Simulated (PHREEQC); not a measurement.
PHREEQC input (ion-association model, wateq4f.dat):

```
SOLUTION_MASTER_SPECIES
  An  An-  0  An  62.0  # stands for a non-complexing anion
SOLUTION_SPECIES
  An- = An-
    -log_k 0
    -gamma 3.0 0
PHASES
  Fix_H+
    H+ = H+
    -log_k 0
SOLUTION 1
  temp 25
  units mmol/kgw
  pH 7 charge
  S(6) 0.00062
  Cu(2) 0.00062
  Cl 0.00098
  Cd 0.00049
  Na 5
  An 5
END
SELECTED_OUTPUT 1
  -reset false
  -pH true
  -pe true
  -ionic_strength true
  -water true
  -totals Cd Cl Cu Na S Cu(1) Cu(2) S(-2) S(6)
  -molalities Hfo_wOH Hfo_wOH2+ Hfo_wO- Hfo_sOH Hfo_sOH2+ Hfo_sO- Hfo_sOCd+ Hfo_wOCd+ Hfo_sOCu+ Hfo_wOCu+
    Hfo_wSO4- Hfo_wOHSO4-2
  -saturation_indices Tenorite Brochantite Antlerite Atacamite Cd(OH)2 CdOHCl Halite Mirabilite Chalcanthite
USER_PUNCH 1
  -headings sigma psi
  10 PUNCH EDL("sigma", "Hfo"), EDL("psi", "Hfo")
PRINT
  -reset false
USE solution 1
SURFACE 1
  Hfo_wOH 0.000208989 600 0.093
  Hfo_sOH 5.22472e-06
EQUILIBRIUM_PHASES 1
  Fix_H+ -3 HAn 10
    -force_equality true
  O2(g) -0.68 10
END
# ... the last block is repeated for the other 16 points of pH, with NaOH or the acid as the point needs
```

Selected output (columns that matter, 16 of 17 rows; pH added in front):

```
pH	mu	Cd	Cu	Na	S	si_Tenorite	si_Brochantite	si_Antlerite	si_Atacamite	si_Cd(OH)2	si_CdOHCl	si_Halite	si_Mirabilite	si_Chalcanthite
3	0.0061681	4.9e-07	6.1991e-07	0.005	6.8031e-11	-7.9665	-33.075	-25.678	-17.079	-14.105	-13.02	-9.9643	-13.909	-14.056
3.38	0.0055251	4.9e-07	6.1954e-07	0.005	8.9858e-11	-7.2003	-30.625	-23.994	-15.924	-13.338	-12.631	-9.9608	-13.76	-13.904
3.75	0.005255	4.8999e-07	6.1789e-07	0.005	1.5931e-10	-6.4586	-28.139	-22.25	-14.81	-12.595	-12.257	-9.9592	-13.499	-13.643
4.12	0.0051333	4.8998e-07	6.1064e-07	0.005	3.449e-10	-5.7224	-25.594	-20.441	-13.707	-11.853	-11.886	-9.9585	-13.159	-13.307
4.5	0.0050748	4.8989e-07	5.7919e-07	0.005	8.8778e-10	-4.9848	-22.991	-18.576	-12.612	-11.093	-11.505	-9.9582	-12.746	-12.916
4.88	0.0050455	4.895e-07	4.6948e-07	0.005	2.5869e-09	-4.3159	-20.609	-16.863	-11.654	-10.333	-11.125	-9.958	-12.28	-12.542
5.25	0.0050294	4.8786e-07	2.5882e-07	0.005	8.1074e-09	-3.8348	-18.929	-15.664	-11.062	-9.5939	-10.756	-9.9579	-11.783	-12.304
5.62	0.0050197	4.8061e-07	8.602e-08	0.005	2.747e-08	-3.5749	-18.099	-15.094	-10.912	-8.8603	-10.392	-9.9578	-11.253	-12.254
6.38	0.0050091	3.3494e-07	4.5742e-09	0.005	2.7518e-07	-3.3714	-17.804	-15.002	-11.265	-7.4971	-9.7891	-9.9578	-10.252	-12.57
6.75	0.0050061	1.5279e-07	1.3281e-09	0.005	4.8321e-07	-3.3105	-18.056	-15.315	-11.513	-7.098	-9.76	-9.9577	-10.008	-13.004
7.12	0.0050039	4.0958e-08	6.6045e-10	0.005	5.8483e-07	-3.2683	-18.544	-15.846	-11.799	-6.93	-9.962	-9.9577	-9.9246	-13.619
7.5	0.0050024	8.1542e-09	5.3966e-10	0.005	6.1283e-07	-3.2409	-19.174	-16.503	-12.124	-6.8715	-10.283	-9.9577	-9.9042	-14.331
7.88	0.005003	1.5095e-09	5.3253e-10	0.0050017	6.1863e-07	-3.2208	-19.849	-17.199	-12.464	-6.8453	-10.637	-9.9576	-9.8998	-15.067
8.25	0.0050051	2.8863e-10	5.4723e-10	0.0050048	6.1973e-07	-3.2034	-20.519	-17.886	-12.799	-6.8267	-10.989	-9.9573	-9.8986	-15.789
8.62	0.0050087	5.572e-11	5.6909e-10	0.0050095	6.1995e-07	-3.185	-21.185	-18.57	-13.132	-6.8081	-11.34	-9.9569	-9.8977	-16.511
9	0.0050163	1.0628e-11	5.9968e-10	0.0050184	6.1999e-07	-3.1618	-21.852	-19.261	-13.466	-6.7848	-11.697	-9.9562	-9.8962	-17.247
```

Complexes and solids missing from the database can't appear. The database's constant for dissolved Cu(OH)2 is higher than later reviews accept. The oxide is taken as insoluble; below pH 4 it would dissolve.
